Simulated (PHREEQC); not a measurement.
PHREEQC input (ion-association model, wateq4f.dat):

```
SOLUTION 1
  temp 25
  units mmol/kgw
  pH 7 charge
  N(5) 90
  Ni 45
  Cl 2.6
  K 2.6
  S(6) 1.9
  Mn(2) 1.9
END
```

Output (species under 1e-12 mol/kgw left out):

```
Initial solution 1.

-----------------------------Solution composition------------------------------

	Elements           Molality       Moles

	Cl                2.600e-03   2.600e-03
	K                 2.600e-03   2.600e-03
	Mn(2)             1.900e-03   1.900e-03
	N(5)              9.000e-02   9.000e-02
	Ni                4.500e-02   4.500e-02
	S(6)              1.900e-03   1.900e-03

----------------------------Description of solution----------------------------

                                       pH  =   5.835      Charge balance
                                       pe  =   4.000
                        Activity of water  =   0.998
                 Ionic strength (mol/kgw)  =   1.412e-01
                       Mass of water (kg)  =   1.000e+00
                 Total alkalinity (eq/kg)  =   1.088e-15
                       Temperature (°C)  =  25.00
                  Electrical balance (eq)  =   8.135e-14
 Percent error, 100*(Cat-|An|)/(Cat+|An|)  =   0.00
                               Iterations  =   5
                                  Total H  = 1.110124e+02
                                  Total O  = 5.578382e+01

----------------------------Distribution of species----------------------------

                                               Log       Log       Log    mole V
   Species          Molality    Activity  Molality  Activity     Gamma  cm³/mol

   H+              1.803e-06   1.463e-06    -5.744    -5.835    -0.091      0.00
   OH-             9.290e-09   6.826e-09    -8.032    -8.166    -0.134     (0)
   H2O             5.551e+01   9.976e-01     1.744    -0.001     0.000     18.07
Cl            2.600e-03
   Cl-             2.502e-03   1.847e-03    -2.602    -2.733    -0.132     (0)
   NiCl+           9.057e-05   6.907e-05    -4.043    -4.161    -0.118     (0)
   MnCl+           6.619e-06   5.038e-06    -5.179    -5.298    -0.119     (0)
   NiCl2           4.485e-07   4.633e-07    -6.348    -6.334     0.014     (0)
   MnCl2           3.933e-09   4.063e-09    -8.405    -8.391     0.014     (0)
   MnCl3-          2.716e-12   2.067e-12   -11.566   -11.685    -0.119     (0)
K             2.600e-03
   K+              2.594e-03   1.916e-03    -2.586    -2.718    -0.132     (0)
   KSO4-           5.591e-06   4.291e-06    -5.252    -5.367    -0.115     (0)
Mn(2)         1.900e-03
   Mn+2            1.846e-03   6.694e-04    -2.734    -3.174    -0.440     (0)
   MnSO4           3.673e-05   3.795e-05    -4.435    -4.421     0.014     (0)
   Mn(NO3)2        1.097e-05   1.133e-05    -4.960    -4.946     0.014     (0)
   MnCl+           6.619e-06   5.038e-06    -5.179    -5.298    -0.119     (0)
   MnOH+           1.541e-08   1.173e-08    -7.812    -7.931    -0.119     (0)
   MnCl2           3.933e-09   4.063e-09    -8.405    -8.391     0.014     (0)
   MnCl3-          2.716e-12   2.067e-12   -11.566   -11.685    -0.119     (0)
N(5)          9.000e-02
   NO3-            8.998e-02   6.520e-02    -1.046    -1.186    -0.140     (0)
   Mn(NO3)2        1.097e-05   1.133e-05    -4.960    -4.946     0.014     (0)
Ni            4.500e-02
   Ni+2            4.401e-02   1.488e-02    -1.356    -1.827    -0.471     (0)
   NiSO4           8.955e-04   9.251e-04    -3.048    -3.034     0.014     (0)
   NiCl+           9.057e-05   6.907e-05    -4.043    -4.161    -0.118     (0)
   NiOH+           1.837e-06   1.401e-06    -5.736    -5.854    -0.118     (0)
   NiCl2           4.485e-07   4.633e-07    -6.348    -6.334     0.014     (0)
   Ni(SO4)2-2      4.683e-08   1.584e-08    -7.330    -7.800    -0.471     (0)
   Ni(OH)2         6.700e-10   6.921e-10    -9.174    -9.160     0.014     (0)
S(6)          1.900e-03
   SO4-2           9.620e-04   3.188e-04    -3.017    -3.497    -0.480     (0)
   NiSO4           8.955e-04   9.251e-04    -3.048    -3.034     0.014     (0)
   MnSO4           3.673e-05   3.795e-05    -4.435    -4.421     0.014     (0)
   KSO4-           5.591e-06   4.291e-06    -5.252    -5.367    -0.115     (0)
   HSO4-           6.021e-08   4.534e-08    -7.220    -7.344    -0.123     (0)
   Ni(SO4)2-2      4.683e-08   1.584e-08    -7.330    -7.800    -0.471     (0)

------------------------------Saturation indices-------------------------------

  Phase               SI** log IAP   log K(298 K,   1 atm)

  Birnessite      -15.44     28.16   43.60  MnO2
  Bunsenite        -2.61      9.84   12.45  NiO
  H2(g)           -19.67    -22.82   -3.15  H2
  H2O(g)           -1.51     -0.00    1.51  H2O
  Hausmannite     -15.88     45.15   61.03  Mn3O4
  Manganite        -7.01     18.33   25.34  MnOOH
  MnCl2:4H2O      -11.36     -8.65    2.71  MnCl2:4H2O
  MnSO4            -9.34     -6.67    2.67  MnSO4
  Morenosite       -2.97     -5.33   -2.36  NiSO4:7H2O
  Ni(OH)2          -0.96      9.84   10.80  Ni(OH)2
  Ni4(OH)6SO4      -7.80     24.20   32.00  Ni4(OH)6SO4
  Nsutite         -14.40     28.16   42.56  MnO2
  O2(g)           -43.85    -46.74   -2.89  O2
  Pyrochroite      -6.71      8.49   15.20  Mn(OH)2
  Pyrolusite      -13.22     28.16   41.38  MnO2
  Retgersite       -3.29     -5.33   -2.04  NiSO4:6H2O

**For a gas, SI = log10(fugacity). Fugacity = pressure * phi / 1 atm.
  For ideal gases, phi = 1.
```

This is a speciation only: nothing precipitates in the calculation. Complexes and solids missing from the database can't appear. Rows of some solids may be left out of the saturation table. The pe isn't typed and stays at its default of 4, so the indices of metals, sulfur and redox gases mean little.
